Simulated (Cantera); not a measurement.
An isothermal, constant-pressure homogeneous reactor starts with C2H6 : O2 : N2 = 0.016 : 0.0076 : 1 (molar parts), at 1450 K and 780000 Pa.

Computed with Cantera and GRI-Mech 3.0 (53 species, 325 reactions). GRI-Mech 3.0 stops at C3 and has no aromatics, soot or wall deposition, so with more carbon than oxygen in the feed, carbon stays in small species such as C2H2 where larger ones or solid carbon would form.

One state of this run: x C2H6 = 1.79e-6; x O2 = <1e-12; x CH3 = 1.78e-6; x N2O = <1e-12; x H = 5.29e-7. x: mole fraction; the columns are a selection and need not sum to one.

### Question
Which value of t (s) does it belong to?
A) 0.000231
B) 4.56e-5
C) 3.90
D) 0.0300

### Answer
C, 3.90
